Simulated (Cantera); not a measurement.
An isothermal, constant-pressure homogeneous reactor starts with 30.5 % CH4, 33.5 % CO2, 33.5 % H2, 2.47 % N2, at 1525 K and 100.0 Torr.

Cantera simulation using GRI-Mech 3.0 (53 species, 325 reactions); the numbers are that mechanism's predictions, not measurements.

Predict: x(CH4) at 6.00 s; x(CO2) at 6.00 s; x(H2) at 6.00 s; x(CH2) at 6.00 s; x(CH2CO) at 6.00 s.


```
Quantity                                              Result
------------------  ----------------------------------------
x(CH4) at 6.00 s      0.0372 (gas-phase equilibrium 2.78e-7)
x(CO2) at 6.00 s      0.0455 (gas-phase equilibrium 0.00386)
x(H2) at 6.00 s          0.381 (gas-phase equilibrium 0.572)
x(CH2) at 6.00 s      1.17e-8 (gas-phase equilibrium <1e-12)
x(CH2CO) at 6.00 s  2.35e-5 (gas-phase equilibrium 4.39e-12)
```
